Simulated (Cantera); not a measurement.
## Reactions in the system N-O-V

Cantera with NASA thermochemical tables; ideal gases at 1 bar, condensed phases pure. Values are per mole of reaction as written; species without (g) are pure solids or liquids, kept so even where they would boil at 1 bar. VN, VO: taken at fixed stoichiometry.

V2O3 + 2 NO2(g) = V2O5 + 2 NO(g)

```tsv
T (K)	ΔH° (kJ)	ΔS° (J/K)	ΔG° (kJ)	log10 K	condensed phases
300	-217.6	-26.4	-209.7	36.52	V2O3(s), V2O5(s)
1800	-145.1	56.5	-246.9	7.16	V2O3(s), V2O5(l)
1825	-145.5	56.3	-248.3	7.11	V2O3(s), V2O5(l)
1850	-145.9	56.1	-249.7	7.05	V2O3(s), V2O5(l)
1875	-146.3	55.9	-251.1	7.00	V2O3(s), V2O5(l)
1900	-146.7	55.7	-252.5	6.94	V2O3(s), V2O5(l)
```

2 VO + 6 NO(g) = 3 N2O(g) + V2O5

```
T (K)  ΔH° (kJ)  ΔS° (J/K)  ΔG° (kJ)  log10 K  condensed phases
-----  --------  ---------  --------  -------  ----------------
300      -989.9     -552.2    -824.3   143.51    VO(s), V2O5(s)
1800     -898.5     -457.9     -74.3     2.16    VO(s), V2O5(l)
1825     -898.3     -457.8     -62.9     1.80    VO(s), V2O5(l)
1850     -898.1     -457.7     -51.4     1.45    VO(s), V2O5(l)
1875     -898.0     -457.6     -40.0     1.11    VO(s), V2O5(l)
1900     -897.8     -457.5     -28.5     0.78    VO(s), V2O5(l)
```

2 VN + 3 N2O(g) = 4 N2(g) + V2O3

| T (K) | ΔH° (kJ) | ΔS° (J/K) | ΔG° (kJ) | log10 K |
|---|---|---|---|---|
| 300 | -1029.2 | 130.2 | -1068.3 | 186.00 |
| 1800 | -1027.2 | 140.4 | -1279.9 | 37.14 |
| 1825 | -1027.2 | 140.4 | -1283.4 | 36.73 |
| 1850 | -1027.2 | 140.4 | -1286.9 | 36.33 |
| 1875 | -1027.2 | 140.4 | -1290.4 | 35.95 |
| 1900 | -1027.2 | 140.4 | -1293.9 | 35.57 |
